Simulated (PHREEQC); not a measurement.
NaOH is added in steps, without added water, to 1 kg of water holding 0.053 mol/kgw SrCl2, 0.00061 mol/kgw NaF and 0.00096 mol/kgw H4SiO4, at 25 °C. O2 is buffered at 0.21 atm. The system is closed to CO2. The run lets SrF2, SiO2(a), Halite precipitate or redissolve, and no other solid.

Base run: PHREEQC, ion-association model, wateq4f.dat. Each further column changes one thing. The table gives pH.

```csv
NaOH added (mol),base,temperature from 25 to 50 °C,diluted 100-fold with water
0,6.46,6.33,6.97
0.00026,9.20,8.80,10.38
0.000585,9.73,9.28,10.74
0.000845,10.05,9.54,…
0.00117,10.39,9.79,11.04
0.00143,10.58,9.94,11.12
0.001755,10.76,10.09,…
0.002015,10.87,10.19,11.27
0.00234,10.97,10.29,…
0.0026,11.04,10.36,…
```

Problem. Some entries are withheld; supply them.

Solution. 
- 0.000845, diluted 100-fold with water: 10.90
- 0.001755, diluted 100-fold with water: 11.21
- 0.00234, diluted 100-fold with water: 11.34
- 0.0026, diluted 100-fold with water: 11.38

SiF6-2 is the database's only silicon fluoride. At this temperature some constants are extrapolated from 25 °C, and those without enthalpy data are left unchanged.
